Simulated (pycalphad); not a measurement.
CALPHAD calculation (pycalphad, COST 507 light-alloy database (1999)), 1 atm. These are 1990s assessments: newer ones move some temperatures and phases.

Problem. Which phases does Al-37 at.% Mn hold at 557 K, with what compositions and amounts?

Solution. AL11MN4 with 26.7 at.% Mn and AL8MN5_D810 with 41.5 at.% Mn. The lever rule gives (37 − 26.7)/(41.5 − 26.7) = 0.70 of AL8MN5_D810 and 0.30 of AL11MN4.

Problem. Which phases does Al-54 at.% Mn hold at 783 K, with what compositions and amounts?

Solution. AL8MN5_D810 with 50.3 at.% Mn and β-Mn with 58.1 at.% Mn. The lever rule gives (54 − 50.3)/(58.1 − 50.3) = 0.47 of β-Mn and 0.53 of AL8MN5_D810.

Problem. Which phases does Al-23 at.% Mn hold at 783 K, with what compositions and amounts?

Solution. AL4MN with 20.0 at.% Mn and AL11MN4 with 26.7 at.% Mn. The lever rule gives (23 − 20.0)/(26.7 − 20.0) = 0.45 of AL11MN4 and 0.55 of AL4MN.

Problem. Which phases does Al-24 at.% Mn hold at 1038 K, with what compositions and amounts?

Solution. AL4MN with 20.0 at.% Mn and AL11MN4 with 26.7 at.% Mn. The lever rule gives (24 − 20.0)/(26.7 − 20.0) = 0.60 of AL11MN4 and 0.40 of AL4MN.

Database names, with the compositions (at.%) that they take in these runs: AL8MN5_D810: Al 49-67 Mn 33-51; AL11MN4: Al 73 Mn 27; AL4MN: Al 80 Mn 20.
